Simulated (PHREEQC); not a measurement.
Model water analysis in mg/kgw, 25 °C, pH 8.16:

```csv
constituent,mg/kgw
Na,1750
K,70
Ca,194
Mg,476
Cl,4480
S(6) as SO4,47.7
Alkalinity as HCO3,2.47
Sr,4.12
Li,0.691
Ba,2.75
```

Valence states are taken as typed.

Computed with PHREEQC (Pitzer model, pitzer.dat).

Q: The ionic strength comes out as 0.152 mol/kgw. What activity coefficients do Sr+2, MgOH+, Ca+2, Cl-, Mg+2 get?

A: Sr+2 0.35, MgOH+ 0.90, Ca+2 0.34, Cl- 0.74, Mg+2 0.35. Single-ion values are on the MacInnes scale.

This is a speciation only: nothing precipitates in the calculation. Examples of supersaturated solids here: Barite. Others may be too. Complexes and solids missing from the database can't appear.
